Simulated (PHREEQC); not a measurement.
Part of a PHREEQC output (ion-association model, wateq4f.dat) (species under 1e-09 mol/kgw left out):

```
Initial solution 1.

-----------------------------Solution composition------------------------------

	Elements           Molality       Moles

	As(5)             2.200e-04   2.200e-04
	K                 1.320e-02   1.320e-02
	P                 6.600e-03   6.600e-03

----------------------------Description of solution----------------------------

                                       pH  =   8.198      Charge balance
                                       pe  =   4.000
                        Activity of water  =   1.000
                 Ionic strength (mol/kgw)  =   1.940e-02
                       Mass of water (kg)  =   1.000e+00
                 Total alkalinity (eq/kg)  =   6.380e-03
                       Temperature (°C)  =  20.00
                  Electrical balance (eq)  =  -2.900e-16
 Percent error, 100*(Cat-|An|)/(Cat+|An|)  =  -0.00
                               Iterations  =   8
                                  Total H  = 1.110197e+02
                                  Total O  = 5.553350e+01

----------------------------Distribution of species----------------------------

                                               Log       Log       Log    mole V
   Species          Molality    Activity  Molality  Activity     Gamma  cm³/mol

   OH-             1.231e-06   1.070e-06    -5.910    -5.971    -0.061     (0)
   H+              7.116e-09   6.343e-09    -8.148    -8.198    -0.050      0.00
   H2O             5.551e+01   9.997e-01     1.744    -0.000     0.000     18.05
As(5)         2.200e-04
   HAsO4-2         2.070e-04   1.203e-04    -3.684    -3.920    -0.236     (0)
   H2AsO4-         1.292e-05   1.128e-05    -4.889    -4.948    -0.059     (0)
   AsO4-3          1.269e-07   3.747e-08    -6.896    -7.426    -0.530     (0)
K             1.320e-02
   K+              1.311e-02   1.141e-02    -1.882    -1.943    -0.060     (0)
   KHPO4-          9.080e-05   7.972e-05    -4.042    -4.098    -0.057     (0)
P             6.600e-03
   HPO4-2          6.079e-03   3.585e-03    -2.216    -2.446    -0.229     (0)
   H2PO4-          4.292e-04   3.768e-04    -3.367    -3.424    -0.057     (0)
   KHPO4-          9.080e-05   7.972e-05    -4.042    -4.098    -0.057     (0)
   PO4-3           7.554e-07   2.301e-07    -6.122    -6.638    -0.516     (0)

------------------------------Saturation indices-------------------------------

  Phase               SI** log IAP   log K(293 K,   1 atm)

  As2O5(cr)       -30.06    -21.73    8.32  As2O5
  H2(g)           -24.40    -27.52   -3.13  H2
  H2O(g)           -1.64     -0.00    1.64  H2O
  O2(g)           -36.12    -38.97   -2.85  O2

**For a gas, SI = log10(fugacity). Fugacity = pressure * phi / 1 atm.
  For ideal gases, phi = 1.
```

Task: What share of the P does its main species hold, and what mean charge does dissolved P carry?

Result: HPO4-2 holds 92 % of the P; over all its species the charge per P is -1.92.

Precipitation was switched off in this run. Species that the database lacks are ignored. H3PO4, which wateq4f.dat lacks, is added to it with the constant of phreeqc.dat. Rows of some solids may be left out of the saturation table. The pe isn't typed and stays at its default of 4, so the indices of metals, sulfur and redox gases mean little.
